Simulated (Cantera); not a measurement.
A freely propagating, adiabatic, planar premixed flame of 7.12 % CH₄, 3.21 % H₂, 18.7 % O₂, 70.1 % N₂, 0.926 % CO₂, equivalence ratio 0.85, unburnt at 700 K and 0.987 atm; mixture-averaged transport, grid criteria slope 0.08 and curve 0.16, no radiation.

Model: GRI-Mech 3.0 (53 species, 325 reactions), integrated in Cantera. Burning velocities carry a grid error of a few per cent, more on coarse grids.

x: mole fraction of selected species; z is measured from the peak of heat release.

```
z (mm)   T (K)  u (m/s)     x CH₄     x H₂    x O₂     x HO₂    x CH₂O  x H₂O₂
-------  -----  -------  --------  -------  ------  --------  --------  ------
-0.905     700     1.97    0.0712   0.0319   0.187   1.34e-7   4.58e-8   <1e-8
-0.604     701     1.97    0.0712   0.0316   0.187   2.02e-6   9.58e-7     ___
-0.453     705     1.98    0.0710   0.0311   0.187   1.20e-5   7.55e-6     ___
-0.302     732     2.06    0.0695   0.0302   0.185   6.69e-5   6.97e-5     ___
-0.151     983     2.78    0.0552   0.0283   0.166  0.000148  0.000556     ___
-0.0755   1329     3.78    0.0332   0.0268   0.134  0.000200  0.000960     ___
0         1694     4.86   0.00924   0.0225  0.0895  0.000153  0.000749     ___
0.0755    1859     5.35  0.000906   0.0156  0.0607   3.40e-5  0.000151     ___
0.151     1909     5.48   4.84e-5   0.0119  0.0497   1.38e-5   1.02e-5     ___
0.302     1966     5.61   1.32e-7   0.0105  0.0435   1.02e-5   3.15e-8     ___
0.604     2041     5.79     <1e-8  0.00956  0.0400   7.73e-6     <1e-8     ___
1.21      2126     6.00     <1e-8  0.00762  0.0373   5.39e-6     <1e-8     ___
2.41      2208     6.20     <1e-8  0.00536  0.0346   3.68e-6     <1e-8     ___
```

**Question.** Fill in the missing entries.

**Answer.** 
- -0.604, x H₂O₂: 8.12e-8
- -0.453, x H₂O₂: 5.08e-7
- -0.302, x H₂O₂: 3.29e-6
- -0.151, x H₂O₂: 1.12e-5
- -0.0755, x H₂O₂: 8.80e-6
- 0, x H₂O₂: 1.45e-6
- 0.0755, x H₂O₂: 5.23e-7
- 0.151, x H₂O₂: 4.23e-7
- 0.302, x H₂O₂: 3.58e-7
- 0.604, x H₂O₂: 2.75e-7
- 1.21, x H₂O₂: 2.03e-7
- 2.41, x H₂O₂: 1.54e-7
